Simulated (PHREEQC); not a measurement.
PHREEQC input (ion-association model, phreeqc.dat):

```
SOLUTION 1
  temp 85
  units mmol/kgw
  pH 7 charge
  S(6) 6.46
  Zn 0.36
  Cl 0.148
  Mg 0.074
END
```

Output (species under 1e-12 mol/kgw left out):

```
Initial solution 1.

-----------------------------Solution composition------------------------------

	Elements           Molality       Moles

	Cl                1.480e-04   1.480e-04
	Mg                7.400e-05   7.400e-05
	S(6)              6.460e-03   6.460e-03
	Zn                3.600e-04   3.600e-04

----------------------------Description of solution----------------------------

                                       pH  =   2.154      Charge balance
                                       pe  =   4.000
    Specific Conductance (µS/cm,  85°C)  = 8055
                        Density (g/cm³)  =   0.96906
                               Volume (L)  =   1.03262
                        Activity of water  =   1.000
                 Ionic strength (mol/kgw)  =   1.071e-02
                       Mass of water (kg)  =   1.000e+00
                 Total alkalinity (eq/kg)  =  -1.220e-02
                       Temperature (°C)  =  85.00
                  Electrical balance (eq)  =   4.040e-14
 Percent error, 100*(Cat-|An|)/(Cat+|An|)  =   0.00
                               Iterations  =   9
                                  Total H  = 1.110246e+02
                                  Total O  = 5.553206e+01

----------------------------Distribution of species----------------------------

                                               Log       Log       Log    mole V
   Species          Molality    Activity  Molality  Activity     Gamma  cm³/mol

   H+              7.785e-03   7.011e-03    -2.109    -2.154    -0.045      0.00
   OH-             5.162e-11   4.566e-11   -10.287   -10.340    -0.053     -4.78
   H2O             5.551e+01   9.997e-01     1.744    -0.000     0.000     18.60
Cl            1.480e-04
   Cl-             1.474e-04   1.305e-04    -3.832    -3.885    -0.053     17.22
   ZnCl+           6.381e-07   5.655e-07    -6.195    -6.248    -0.052     17.66
   ZnCl2           9.419e-11   9.442e-11   -10.026   -10.025     0.001     38.90
Mg            7.400e-05
   Mg+2            4.484e-05   2.839e-05    -4.348    -4.547    -0.198    -24.02
   MgSO4           2.916e-05   2.923e-05    -4.535    -4.534     0.001      7.06
   MgOH+           1.496e-12   1.337e-12   -11.825   -11.874    -0.049     (0)
S(6)          6.460e-03
   HSO4-           4.415e-03   3.913e-03    -2.355    -2.407    -0.052     41.29
   SO4-2           1.940e-03   1.213e-03    -2.712    -2.916    -0.204     15.00
   ZnSO4           7.415e-05   7.433e-05    -4.130    -4.129     0.001     16.55
   MgSO4           2.916e-05   2.923e-05    -4.535    -4.534     0.001      7.06
   Zn(SO4)2-2      8.082e-07   4.989e-07    -6.092    -6.302    -0.209     14.51
Zn            3.600e-04
   Zn+2            2.844e-04   1.780e-04    -3.546    -3.750    -0.204    -28.67
   ZnSO4           7.415e-05   7.433e-05    -4.130    -4.129     0.001     16.55
   Zn(SO4)2-2      8.082e-07   4.989e-07    -6.092    -6.302    -0.209     14.51
   ZnCl+           6.381e-07   5.655e-07    -6.195    -6.248    -0.052     17.66
   ZnOH+           1.388e-09   1.230e-09    -8.858    -8.910    -0.052     (0)
   ZnCl2           9.419e-11   9.442e-11   -10.026   -10.025     0.001     38.90

------------------------------Saturation indices-------------------------------

  Phase               SI** log IAP   log K(358 K,   1 atm)

  H2(g)           -12.55    -15.67   -3.12  H2
  H2O(g)           -0.25     -0.00    0.25  H2O
  O2(g)           -41.80    -44.91   -3.11  O2
  Zn(OH)2(e)      -10.94      0.56   11.50  Zn(OH)2

**For a gas, SI = log10(fugacity). Fugacity = pressure * phi / 1 atm.
  For ideal gases, phi = 1.
```

This is a speciation only: nothing precipitates in the calculation. Complexes and solids missing from the database can't appear. At this temperature some constants are extrapolated from 25 °C, and those without enthalpy data are left unchanged. Rows of some solids may be left out of the saturation table. The pe isn't typed and stays at its default of 4, so the indices of metals, sulfur and redox gases mean little. Solids whose constants lack an enthalpy keep their 25 °C log K in the table.
